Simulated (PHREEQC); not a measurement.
PHREEQC input (ion-association model, phreeqc.dat):

```
SOLUTION 1
  temp 25
  units mmol/kgw
  pH 7 charge
  S(6) 35.9
  Mn(2) 34
  Cl 5.464
  Cu(2) 0.032
  Na 5.4
END
```

Output (species under 1e-10 mol/kgw left out):

```
Initial solution 1.

-----------------------------Solution composition------------------------------

	Elements           Molality       Moles

	Cl                5.464e-03   5.464e-03
	Cu(2)             3.200e-05   3.200e-05
	Mn(2)             3.400e-02   3.400e-02
	Na                5.400e-03   5.400e-03
	S(6)              3.590e-02   3.590e-02

----------------------------Description of solution----------------------------

                                       pH  =   2.767      Charge balance
                                       pe  =   4.000
    Specific Conductance (µS/cm,  25°C)  = 5209
                        Density (g/cm³)  =   1.00228
                               Volume (L)  =   1.00336
                        Activity of water  =   0.999
                 Ionic strength (mol/kgw)  =   9.305e-02
                       Mass of water (kg)  =   1.000e+00
                 Total alkalinity (eq/kg)  =  -3.800e-03
                       Temperature (°C)  =  25.00
                  Electrical balance (eq)  =  -6.778e-11
 Percent error, 100*(Cat-|An|)/(Cat+|An|)  =  -0.00
                               Iterations  =   8
                                  Total H  = 1.110162e+02
                                  Total O  = 5.564982e+01

----------------------------Distribution of species----------------------------

                                               Log       Log       Log    mole V
   Species          Molality    Activity  Molality  Activity     Gamma  cm³/mol

   H+              2.064e-03   1.710e-03    -2.685    -2.767    -0.082      0.00
   H2O             5.551e+01   9.988e-01     1.744    -0.001     0.000     18.07
Cl            5.464e-03
   Cl-             5.279e-03   4.075e-03    -2.277    -2.390    -0.113     18.33
   MnCl+           1.839e-04   1.449e-04    -3.735    -3.839    -0.104     -2.93
   MnCl2           2.522e-07   2.577e-07    -6.598    -6.589     0.009     85.89
   CuCl+           1.105e-07   8.560e-08    -6.956    -7.068    -0.111      0.93
   MnCl3-          3.671e-10   2.892e-10    -9.435    -9.539    -0.104     43.84
   CuCl2           1.833e-10   1.873e-10    -9.737    -9.727     0.009     31.02
Cu(2)         3.200e-05
   Cu+2            1.910e-05   7.805e-06    -4.719    -5.108    -0.389    -25.97
   CuSO4           1.279e-05   1.307e-05    -4.893    -4.884     0.009     13.09
   CuCl+           1.105e-07   8.560e-08    -6.956    -7.068    -0.111      0.93
   CuCl2           1.833e-10   1.873e-10    -9.737    -9.727     0.009     31.02
Mn(2)         3.400e-02
   Mn+2            2.136e-02   8.728e-03    -1.670    -2.059    -0.389    -18.22
   MnSO4           1.246e-02   1.273e-02    -1.905    -1.895     0.009     22.54
   MnCl+           1.839e-04   1.449e-04    -3.735    -3.839    -0.104     -2.93
   MnCl2           2.522e-07   2.577e-07    -6.598    -6.589     0.009     85.89
   MnCl3-          3.671e-10   2.892e-10    -9.435    -9.539    -0.104     43.84
   MnOH+           1.664e-10   1.311e-10    -9.779    -9.883    -0.104     (0)
Na            5.400e-03
   Na+             5.188e-03   4.094e-03    -2.285    -2.388    -0.103     -1.11
   NaSO4-          2.123e-04   1.682e-04    -3.673    -3.774    -0.101     16.20
S(6)          3.590e-02
   SO4-2           2.148e-02   8.199e-03    -1.668    -2.086    -0.418     15.54
   MnSO4           1.246e-02   1.273e-02    -1.905    -1.895     0.009     22.54
   HSO4-           1.736e-03   1.363e-03    -2.761    -2.865    -0.105     40.53
   NaSO4-          2.123e-04   1.682e-04    -3.673    -3.774    -0.101     16.20
   CuSO4           1.279e-05   1.307e-05    -4.893    -4.884     0.009     13.09

------------------------------Saturation indices-------------------------------

  Phase               SI** log IAP   log K(298 K,   1 atm)

  H2(g)           -13.58    -16.68   -3.10  H2
  H2O(g)           -1.50     -0.00    1.50  H2O
  Halite           -6.35     -4.78    1.57  NaCl
  Hausmannite     -37.07     23.96   61.03  Mn3O4
  Manganite       -15.10     10.24   25.34  MnOOH
  O2(g)           -56.12    -59.01   -2.89  O2
  Pyrochroite     -11.73      3.47   15.20  Mn(OH)2
  Pyrolusite      -24.37     17.01   41.38  MnO2:H2O

**For a gas, SI = log10(fugacity). Fugacity = pressure * phi / 1 atm.
  For ideal gases, phi = 1.
```

This is a speciation only: nothing precipitates in the calculation. Rows of some solids may be left out of the saturation table. The pe isn't typed and stays at its default of 4, so the indices of metals, sulfur and redox gases mean little.
